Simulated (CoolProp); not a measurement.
A single-stage vapour-compression cycle with R1234ze(Z): evaporating at 304.15 K (dew point), condensing at 337.15 K (bubble point), superheat 5 K, subcooling 5 K, compressor efficiency 0.75, no pressure losses. Each further row changes one setting.

Computed with CoolProp (reference Helmholtz-energy equation of state, Akasaka 2019).

| case | cooling COP | pressure ratio | discharge temperature (K) | refrigerating effect (kJ/kg) | volumetric capacity (kJ/m³) |
|---|---|---|---|---|---|
| as stated | 6.21 | 2.65 | 347.5 | 170 | 1770 |
| evaporating temperature 309.15 K | [?] | 2.25 | [?] | 173 | 2110 |
| condensing temperature 332.15 K | [?] | 2.31 | 342.0 | 176 | 1850 |
| subcooling 10 K | [?] | 2.65 | 347.5 | 176 | 1850 |
| superheat 15 K | [?] | 2.65 | 357.5 | 179 | 1790 |
| compressor efficiency 0.65 | 5.38 | 2.65 | [?] | 170 | 1770 |

Complete the blanks.


- evaporating temperature 309.15 K, cooling COP: 7.59
- evaporating temperature 309.15 K, discharge temperature (K): 346.4
- condensing temperature 332.15 K, cooling COP: 7.50
- subcooling 10 K, cooling COP: 6.46
- superheat 15 K, cooling COP: 6.26
- compressor efficiency 0.65, discharge temperature (K): 351.5
